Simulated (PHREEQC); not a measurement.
PHREEQC input (ion-association model, wateq4f.dat):

```
SOLUTION 1
  temp 34
  units mol/kgw
  pH 7 charge
  Br 0.0058
  Zn 0.0029
END
```

Output (species under 1e-10 mol/kgw left out):

```
Initial solution 1.

-----------------------------Solution composition------------------------------

	Elements           Molality       Moles

	Br                5.800e-03   5.800e-03
	Zn                2.900e-03   2.900e-03

----------------------------Description of solution----------------------------

                                       pH  =   5.682      Charge balance
                                       pe  =   4.000
                        Activity of water  =   1.000
                 Ionic strength (mol/kgw)  =   8.692e-03
                       Mass of water (kg)  =   1.000e+00
                 Total alkalinity (eq/kg)  =   1.379e-14
                       Temperature (°C)  =  34.00
                  Electrical balance (eq)  =   2.275e-13
 Percent error, 100*(Cat-|An|)/(Cat+|An|)  =   0.00
                               Iterations  =   6
                                  Total H  = 1.110124e+02
                                  Total O  = 5.550622e+01

----------------------------Distribution of species----------------------------

                                               Log       Log       Log    mole V
   Species          Molality    Activity  Molality  Activity     Gamma  cm³/mol

   H+              2.267e-06   2.078e-06    -5.644    -5.682    -0.038      0.00
   OH-             1.020e-08   9.225e-09    -7.991    -8.035    -0.044     (0)
   H2O             5.551e+01   9.999e-01     1.744    -0.000     0.000     18.12
Br            5.800e-03
   Br-             5.797e-03   5.252e-03    -2.237    -2.280    -0.043     (0)
   ZnBr+           3.031e-06   2.747e-06    -5.518    -5.561    -0.043     (0)
   ZnBr2           5.732e-09   5.743e-09    -8.242    -8.241     0.001     (0)
Zn            2.900e-03
   Zn+2            2.895e-03   1.988e-03    -2.538    -2.702    -0.163     (0)
   ZnBr+           3.031e-06   2.747e-06    -5.518    -5.561    -0.043     (0)
   ZnOH+           2.246e-06   2.035e-06    -5.649    -5.692    -0.043     (0)
   Zn(OH)2         5.782e-09   5.794e-09    -8.238    -8.237     0.001     (0)
   ZnBr2           5.732e-09   5.743e-09    -8.242    -8.241     0.001     (0)

------------------------------Saturation indices-------------------------------

  Phase               SI** log IAP   log K(307 K,   1 atm)

  H2(g)           -19.36    -22.55   -3.19  H2
  H2O(g)           -1.28     -0.00    1.28  H2O
  O2(g)           -41.50    -44.46   -2.95  O2
  Zincite(c)       -2.01      8.66   10.67  ZnO
  Zn(OH)2-a        -3.79      8.66   12.45  Zn(OH)2
  Zn(OH)2-b        -3.09      8.66   11.75  Zn(OH)2
  Zn(OH)2-c        -3.54      8.66   12.20  Zn(OH)2
  Zn(OH)2-e        -2.84      8.66   11.50  Zn(OH)2
  Zn(OH)2-g        -3.05      8.66   11.71  Zn(OH)2
  ZnBr2:2H2O      -12.31     -7.26    5.05  ZnBr2:2H2O
  ZnMetal         -35.67    -10.70   24.97  Zn
  ZnO(a)           -2.65      8.66   11.31  ZnO

**For a gas, SI = log10(fugacity). Fugacity = pressure * phi / 1 atm.
  For ideal gases, phi = 1.
```

This is a speciation only: nothing precipitates in the calculation. Species that the database lacks are ignored. Rows of some solids may be left out of the saturation table. The pe isn't typed and stays at its default of 4, so the indices of metals, sulfur and redox gases mean little. Solids whose constants lack an enthalpy keep their 25 °C log K in the table.
